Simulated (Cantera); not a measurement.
# Dilute partial oxidation

A perfectly stirred reactor is fed with 2.34 % C₂H₄, 0.117 % O₂, 97.5 % N₂, at 1.01 bar; it is held at 1575 K, and followed from long to short residence time.

Model: GRI-Mech 3.0 (53 species, 325 reactions), integrated in Cantera. GRI-Mech 3.0 was tuned for natural gas; its chemistry of ethylene as a main component is partial and can be far from experiment. GRI-Mech 3.0 stops at C3 and has no aromatics, soot or wall deposition, so with more carbon than oxygen in the feed, carbon stays in small species such as C2H2 where larger ones or solid carbon would form.

```tsv
τ (s)	x C₂H₄	x O₂	x HCO	x CH₄	x CH₂O	x CH₃
0.41	0.000247	3.00e-5	8.83e-11	0.000707	3.85e-8	8.08e-6
0.23	0.000336	4.30e-5	1.51e-10	0.000702	6.03e-8	9.79e-6
0.13	0.000459	5.99e-5	2.68e-10	0.000693	9.41e-8	1.19e-5
0.071	0.000648	8.38e-5	5.08e-10	0.000682	1.53e-7	1.47e-5
0.040	0.000907	0.000114	9.56e-10	0.000671	2.46e-7	1.80e-5
0.022	0.00131	0.000155	1.89e-9	0.000656	4.15e-7	2.20e-5
0.012	0.00192	0.000209	3.84e-9	0.000636	7.24e-7	2.65e-5
0.0069	0.00276	0.000270	7.37e-9	0.000607	1.23e-6	3.08e-5
0.0039	0.00407	0.000346	1.44e-8	0.000560	2.14e-6	3.51e-5
```
x: mole fraction; the columns are a selection and need not sum to one.
